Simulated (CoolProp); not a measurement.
A single-stage vapour-compression cycle with the fluid: evaporating at 212.15 K (dew point), condensing at 246.15 K (bubble point), superheat 2 K, subcooling 5 K, compressor efficiency 0.65, no pressure losses. The same conditions are run with several fluids, on thermodynamics alone (safety and materials aside).

Values from CoolProp's reference Helmholtz-energy equation of state of each fluid (fluoroethane (R161): Wu 2012; R1234ze(E): Thol 2016; hydrogen chloride: Thol 2018; propane: Lemmon 2009; CH2F2 (R32): Tillner-Roth 1997; R404A: Lemmon 2003). Blends and air are pseudo-pure fits.

```csv
fluid,cooling COP,pressure ratio,discharge temperature (K),refrigerating effect (kJ/kg),volumetric capacity (kJ/m³)
fluoroethane (R161),3.66,5.35,311.1,394,324
R1234ze(E),3.70,6.75,278.5,184,124
hydrogen chloride,3.43,3.56,348.0,368,2690
propane,3.70,4.66,287.2,383,391
CH2F2 (R32),3.54,5.03,337.6,347,641
R404A,3.55,5.23,281.3,175,442
```
